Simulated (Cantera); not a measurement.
A freely propagating, adiabatic, planar premixed flame of C₂H₄ : O₂ : N₂ = 1 : 4.35 : 18.7 (molar parts), unburnt at 348 K and 5.00 bar; mixture-averaged transport, grid criteria slope 0.08 and curve 0.16, no radiation.

Cantera simulation using GRI-Mech 3.0 (53 species, 325 reactions); the numbers are that mechanism's predictions, not measurements. GRI-Mech 3.0 was tuned for natural gas; its chemistry of ethylene as a main component is partial and can be far from experiment. Burning velocities carry a grid error of a few per cent, more on coarse grids.

x: mole fraction of selected species; z is measured from the peak of heat release.

```json
[
 {"z (mm)": "-0.391", "T (K)": "348", "u (m/s)": "0.244", "x C₂H₄": "0.0416", "x O₂": "0.181", "x H₂O": "2.76e-5", "x OH": "<1e-8", "x CO₂": "6.33e-7", "x N₂O": "<1e-8"},
 {"z (mm)": "-0.261", "T (K)": "351", "u (m/s)": "0.246", "x C₂H₄": "0.0415", "x O₂": "0.181", "x H₂O": "0.000281", "x OH": "<1e-8", "x CO₂": "1.17e-5", "x N₂O": "<1e-8"},
 {"z (mm)": "-0.196", "T (K)": "361", "u (m/s)": "0.253", "x C₂H₄": "0.0414", "x O₂": "0.180", "x H₂O": "0.00123", "x OH": "<1e-8", "x CO₂": "8.03e-5", "x N₂O": "<1e-8"},
 {"z (mm)": "-0.130", "T (K)": "431", "u (m/s)": "0.304", "x C₂H₄": "0.0401", "x O₂": "0.175", "x H₂O": "0.00699", "x OH": "<1e-8", "x CO₂": "0.000862", "x N₂O": "1.31e-8"},
 {"z (mm)": "-0.0652", "T (K)": "784", "u (m/s)": "0.557", "x C₂H₄": "0.0299", "x O₂": "0.147", "x H₂O": "0.0310", "x OH": "[?]", "x CO₂": "0.00795", "x N₂O": "1.23e-7"},
 {"z (mm)": "-0.0326", "T (K)": "1136", "u (m/s)": "0.811", "x C₂H₄": "0.0164", "x O₂": "0.117", "x H₂O": "0.0520", "x OH": "[?]", "x CO₂": "0.0186", "x N₂O": "2.92e-7"},
 {"z (mm)": "0", "T (K)": "1478", "u (m/s)": "1.06", "x C₂H₄": "0.00318", "x O₂": "0.0863", "x H₂O": "0.0710", "x OH": "[?]", "x CO₂": "0.0348", "x N₂O": "5.90e-7"},
 {"z (mm)": "0.0326", "T (K)": "1645", "u (m/s)": "1.17", "x C₂H₄": "0.000126", "x O₂": "0.0705", "x H₂O": "0.0780", "x OH": "[?]", "x CO₂": "0.0509", "x N₂O": "1.02e-6"},
 {"z (mm)": "0.0652", "T (K)": "1723", "u (m/s)": "1.22", "x C₂H₄": "2.67e-6", "x O₂": "0.0642", "x H₂O": "0.0795", "x OH": "0.00246", "x CO₂": "0.0622", "x N₂O": "1.40e-6"},
 {"z (mm)": "0.130", "T (K)": "1806", "u (m/s)": "1.27", "x C₂H₄": "<1e-8", "x O₂": "0.0591", "x H₂O": "0.0808", "x OH": "0.00252", "x CO₂": "0.0735", "x N₂O": "1.82e-6"},
 {"z (mm)": "0.261", "T (K)": "1863", "u (m/s)": "1.31", "x C₂H₄": "<1e-8", "x O₂": "0.0565", "x H₂O": "0.0823", "x OH": "[?]", "x CO₂": "0.0799", "x N₂O": "2.05e-6"},
 {"z (mm)": "0.521", "T (K)": "1888", "u (m/s)": "1.32", "x C₂H₄": "<1e-8", "x O₂": "0.0557", "x H₂O": "0.0833", "x OH": "[?]", "x CO₂": "0.0822", "x N₂O": "1.62e-6"},
 {"z (mm)": "1.04", "T (K)": "1895", "u (m/s)": "1.33", "x C₂H₄": "<1e-8", "x O₂": "0.0555", "x H₂O": "0.0836", "x OH": "[?]", "x CO₂": "0.0828", "x N₂O": "7.48e-7"}
]
```

**Question.** What belongs in the gaps?

**Answer.** 
- -0.0652, x OH: 2.40e-6
- -0.0326, x OH: 9.01e-5
- 0, x OH: 0.000757
- 0.0326, x OH: 0.00189
- 0.261, x OH: 0.00186
- 0.521, x OH: 0.00108
- 1.04, x OH: 0.000648
